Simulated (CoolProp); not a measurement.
The fluid at 397.81 K and 0.182 MPa expands adiabatically to 0.0181 MPa with isentropic efficiency 0.7. The same conditions are run with several fluids, on thermodynamics alone (safety and materials aside).

The numbers come from the reference Helmholtz-energy equation of state of each fluid (acetone: Lemmon 2006; 1,2-dichloroethane: Thol 2015; R1233zd(E): Akasaka 2022; R1336mzz(Z): McLinden 2020; R143a: Lemmon and Jacobsen 2000) in CoolProp.

```csv
fluid,work (kJ/kg),final temperature (K),final density (kg/m³)
acetone,80.4,339.0,0.376
"1,2-dichloroethane",47.4,340.8,0.636
R1233zd(E),37.2,354.1,0.805
R1336mzz(Z),30.2,364.9,0.983
R143a,56.9,343.4,0.534
```
